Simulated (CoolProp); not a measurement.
A single-stage vapour-compression cycle with the fluid: evaporating at 279.15 K (dew point), condensing at 309.15 K (bubble point), superheat 5 K, subcooling 2 K, compressor efficiency 0.6, no pressure losses. The same conditions are run with several fluids, on thermodynamics alone (safety and materials aside).

Values from CoolProp's reference Helmholtz-energy equation of state of each fluid (R141b: Lemmon 2006; R134a: Tillner-Roth 1994; R1233zd(E): Akasaka 2022; R143a: Lemmon and Jacobsen 2000; sulfur dioxide: Gao 2016; CF3OCH3 (HFE-143m): Akasaka 2012).

| fluid | cooling COP | pressure ratio | discharge temperature (K) | refrigerating effect (kJ/kg) | volumetric capacity (kJ/m³) |
|---|---|---|---|---|---|
| R141b | 5.16 | 3.17 | 337.4 | 206 | 382 |
| R134a | 4.84 | 2.52 | 329.7 | 159 | 2750 |
| R1233zd(E) | 5.08 | 3.03 | 329.1 | 171 | 608 |
| R143a | 4.53 | 2.24 | 327.9 | 142 | 4510 |
| sulfur dioxide | 4.99 | 2.83 | 390.6 | 339 | 1900 |
| CF3OCH3 (HFE-143m) | 4.84 | 2.48 | 326.0 | 158 | 2340 |
